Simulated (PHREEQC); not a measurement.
A solution holds 0.0012 mol Na2S, 0.15 mol NaHCO3 and 1.2e-05 mol NaAsO2 per kg of water, at 20 °C. Closed to the air; pH follows from the charge balance.

Model: ion-association model, wateq4f.dat, run in PHREEQC.

Each row changes one thing in this solution. No solid was allowed to form.

```csv
case,pH,ionic strength (mol/kgw),Na+ (mol/kgw),HS- (mol/kgw),H2S (mol/kgw),H3AsO3 (mol/kgw),SI of Orpiment (As2S3),SI of Arsenolite (As2O3)
as made,8.14,0.146,0.145,0.00112,5.86e-5,1.65e-9,-4.12,-16.06
NaHCO3 replaced by NaHSO4 at the same molality,1.31,0.258,0.142,?,0.00118,2.51e-7,+4.21,?
temperature from 20 to 5 °C,8.38,0.147,0.145,0.00112,5.95e-5,2.85e-9,-1.83,-15.30
temperature from 20 to 10 °C,8.30,0.147,0.145,0.00112,5.89e-5,2.35e-9,-2.62,-15.56
diluted 10-fold with water,8.40,0.0153,0.0151,0.000114,4.07e-6,2.37e-8,-5.35,-13.78
NaAsO2 from 1.2e-05 to 6e-06 mol/kgw,8.14,0.146,0.145,0.00113,5.93e-5,8.06e-10,?,?
```

**Question.** Some entries are withheld; supply them.

**Answer.** 
- NaHCO3 replaced by NaHSO4 at the same molality, HS- (mol/kgw): 3.65e-9
- NaHCO3 replaced by NaHSO4 at the same molality, SI of Arsenolite (As2O3): -11.67
- NaAsO2 from 1.2e-05 to 6e-06 mol/kgw, SI of Orpiment (As2S3): -4.73
- NaAsO2 from 1.2e-05 to 6e-06 mol/kgw, SI of Arsenolite (As2O3): -16.68

Some of these states are supersaturated (in As2S3(am), Orpiment (slow to form), for instance). Away from 25 °C the constants follow the database's enthalpies or fits; those with neither stay at their 25 °C values. The polysulfide entries of wateq4f.dat were taken out for this run.
